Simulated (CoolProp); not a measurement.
A single-stage vapour-compression cycle with the fluid: evaporating at 281.15 K (dew point), condensing at 336.15 K (bubble point), superheat 5 K, subcooling 2 K, compressor efficiency 0.7, no pressure losses. The same conditions are run with several fluids, on thermodynamics alone (safety and materials aside).

Model: reference Helmholtz-energy equation of state of each fluid (R123: Younglove 1994; isohexane: Lemmon 2006; n-perfluoropentane: Gao 2022; R245fa: Akasaka 2015; acetone: Lemmon 2006; propyne: Polt 1992), in CoolProp. The equations of Platzer and Polt are older, rougher fits.

Task: Rank R123, isohexane, n-perfluoropentane, R245fa, acetone, propyne by cooling COP, highest first.

Result: acetone (3.10), R123 (2.91), propyne (2.89), isohexane (2.84), R245fa (2.78), n-perfluoropentane (2.12)

| fluid | pressure ratio | discharge temperature (K) | refrigerating effect (kJ/kg) | volumetric capacity (kJ/m³) |
|---|---|---|---|---|
| R123 | 6.70 | 354.2 | 127 | 388 |
| isohexane | 8.33 | 339.0 | 245 | 119 |
| n-perfluoropentane | 6.98 | 336.1 | 44.0 | 236 |
| R245fa | 6.64 | 347.6 | 134 | 589 |
| acetone | 9.11 | 390.6 | 443 | 154 |
| propyne | 4.47 | 376.2 | 365 | 2290 |

The compression ends wet for: n-perfluoropentane.
